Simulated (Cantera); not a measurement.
Charge: 1 mol CHF3, 0.031 mol CH4, 0.52 mol H2, equilibrated at 2300 °C and 16.0 Pa.

Cantera equilibrium calculation (NASA polynomials, part measured and part estimated; ideal gas, pure solids and liquids). Candidate condensed phases: C, C6H6, C7H8, C8H18; 95 gas species. Equilibrium is a limit: real reactors are often held back by kinetics, nucleation or transport.

Base state: HF 0.642, F 0.291, H 0.0408, CF 0.0118, C3 0.00936, C 0.00276, CF2 0.000940, C2 0.000874 (mole fractions); condensed: C(graphite).

Q: What changes in the equilibrium state with this change: temperature from 2300 °C to 1875 °C?

A: 
```
species             before     after
----------------  --------  --------
HF                   0.642     0.735
F                    0.291     0.244
CF2               0.000940    0.0188
H                   0.0408  0.000236
CF                  0.0118   0.00223
CF4                  <1e-9   4.64e-5
C5                 3.79e-5   2.59e-9
C2H                4.97e-5   1.35e-8
C2                0.000874   4.45e-7
C(graphite), mol     0.886     0.969
```

Q: What changes in the equilibrium state with this change: temperature from 2300 °C to 1925 °C?

A: 
```json
[
 {"species": "HF", "before": "0.642", "after": "0.730"},
 {"species": "F", "before": "0.291", "after": "0.254"},
 {"species": "CF2", "before": "0.000940", "after": "0.0128"},
 {"species": "H", "before": "0.0408", "after": "0.000477"},
 {"species": "CF", "before": "0.0118", "after": "0.00286"},
 {"species": "CF4", "before": "<1e-9", "after": "1.08e-5"},
 {"species": "C5", "before": "3.79e-5", "after": "9.74e-9"},
 {"species": "C2H", "before": "4.97e-5", "after": "4.17e-8"},
 {"species": "C2", "before": "0.000874", "after": "1.27e-6"},
 {"species": "C3", "before": "0.00936", "after": "1.45e-5"},
 {"species": "C(graphite), mol", "before": "0.886", "after": "0.984"}
]
```

Q: What changes in the equilibrium state with this change: pressure from 16.0 Pa to 1.90 Pa?

A: 
```csv
species,before,after
HF,0.642,0.370
F,0.291,0.356
H,0.0408,0.163
C,0.00276,0.0221
C3,0.00936,0.0678
CF,0.0118,0.0137
C2,0.000874,0.00666
C4,7.73e-6,5.32e-5
C5,3.79e-5,0.000248
"C(graphite), mol",0.886,0
```
